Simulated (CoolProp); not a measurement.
The fluid at 293.15 K and 0.854 MPa is compressed adiabatically to 1.94 MPa with isentropic efficiency 0.75. The same conditions are run with several fluids, on thermodynamics alone (safety and materials aside).

Computed with CoolProp (reference Helmholtz-energy equation of state of each fluid (CHF3 (R23): Penoncello 2003; sulfur hexafluoride: Guder 2009; nitrous oxide: Lemmon 2006; ethylene: Smukala 2000; R13: Platzer 1990)). The equations of Platzer and Polt are older, rougher fits.

Rank CHF3 (R23), sulfur hexafluoride, nitrous oxide, ethylene, R13 by work (kJ/kg), highest first.

ethylene (96.9), nitrous oxide (62.7), CHF3 (R23) (37.4), R13 (24.1), sulfur hexafluoride (16.2)

| fluid | final temperature (K) | final density (kg/m³) |
|---|---|---|
| CHF3 (R23) | 348.4 | 51.4 |
| sulfur hexafluoride | 325.4 | 128 |
| nitrous oxide | 366.7 | 29.6 |
| ethylene | 357.9 | 19.5 |
| R13 | 337.1 | 82.6 |
